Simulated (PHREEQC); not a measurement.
PHREEQC input (ion-association model, phreeqc.dat):

```
SOLUTION 1
  temp 10
  units mol/kgw
  pH 7 charge
  N(5) 0.0034
  Cu(2) 0.0017
  S(6) 0.0775
  Na 0.146
END
```

Output:

```
Initial solution 1.

-----------------------------Solution composition------------------------------

	Elements           Molality       Moles

	Cu(2)             1.700e-03   1.700e-03
	N(5)              3.400e-03   3.400e-03
	Na                1.460e-01   1.460e-01
	S(6)              7.750e-02   7.750e-02

----------------------------Description of solution----------------------------

                                       pH  =   2.518      Charge balance
                                       pe  =   4.000
    Specific Conductance (µS/cm,  10°C)  = 8946
                        Density (g/cm³)  =   1.00979
                               Volume (L)  =   1.00132
                        Activity of water  =   0.996
                 Ionic strength (mol/kgw)  =   2.015e-01
                       Mass of water (kg)  =   1.000e+00
                 Total alkalinity (eq/kg)  =  -9.000e-03
                       Temperature (°C)  =  10.00
                  Electrical balance (eq)  =  -5.010e-15
 Percent error, 100*(Cat-|An|)/(Cat+|An|)  =  -0.00
                               Iterations  =   8
                                  Total H  = 1.110214e+02
                                  Total O  = 5.582642e+01

----------------------------Distribution of species----------------------------

                                               Log       Log       Log    mole V
   Species          Molality    Activity  Molality  Activity     Gamma  cm³/mol

   H+              3.786e-03   3.032e-03    -2.422    -2.518    -0.096      0.00
   OH-             1.358e-12   9.666e-13   -11.867   -12.015    -0.148     -4.45
   H2O             5.551e+01   9.963e-01     1.744    -0.002     0.000     18.02
Cu(2)         1.700e-03
   CuSO4           8.724e-04   9.139e-04    -3.059    -3.039     0.020     10.72
   Cu+2            8.276e-04   2.766e-04    -3.082    -3.558    -0.476    -25.82
   CuOH+           1.257e-09   9.089e-10    -8.901    -9.041    -0.141     (0)
   Cu(OH)2         5.957e-13   6.240e-13   -12.225   -12.205     0.020     (0)
   Cu2(OH)2+2      2.364e-13   7.535e-14   -12.626   -13.123    -0.497     (0)
   Cu(OH)3-        1.644e-23   1.235e-23   -22.784   -22.908    -0.124     (0)
   Cu(OH)4-2       2.542e-33   8.100e-34   -32.595   -33.092    -0.497     (0)
H(0)          1.454e-16
   H2              7.271e-17   7.616e-17   -16.138   -16.118     0.020     28.63
N(5)          3.400e-03
   NO3-            3.400e-03   2.378e-03    -2.469    -2.624    -0.155     28.05
Na            1.460e-01
   Na+             1.349e-01   1.016e-01    -0.870    -0.993    -0.123     -1.87
   NaSO4-          1.108e-02   8.310e-03    -1.956    -2.080    -0.125     17.58
   NaOH            9.371e-24   9.816e-24   -23.028   -23.008     0.020     (0)
O(0)          0.000e+00
   O2              0.000e+00   0.000e+00   -65.264   -65.244     0.020     28.95
S(6)          7.750e-02
   SO4-2           6.034e-02   1.805e-02    -1.219    -1.744    -0.524     13.11
   NaSO4-          1.108e-02   8.310e-03    -1.956    -2.080    -0.125     17.58
   HSO4-           5.214e-03   3.918e-03    -2.283    -2.407    -0.124     39.23
   CuSO4           8.724e-04   9.139e-04    -3.059    -3.039     0.020     10.72

------------------------------Saturation indices-------------------------------

  Phase               SI** log IAP   log K(283 K,   1 atm)

  H2(g)           -13.06    -16.12   -3.05  H2
  H2O(g)           -1.91     -0.00    1.91  H2O
  O2(g)           -62.48    -65.24   -2.77  O2

**For a gas, SI = log10(fugacity). Fugacity = pressure * phi / 1 atm.
  For ideal gases, phi = 1.
```

Precipitation was switched off in this run. At this temperature some constants are extrapolated from 25 °C, and those without enthalpy data are left unchanged. Rows of some solids may be left out of the saturation table. The pe isn't typed and stays at its default of 4, so the indices of metals, sulfur and redox gases mean little. Solids whose constants lack an enthalpy keep their 25 °C log K in the table.
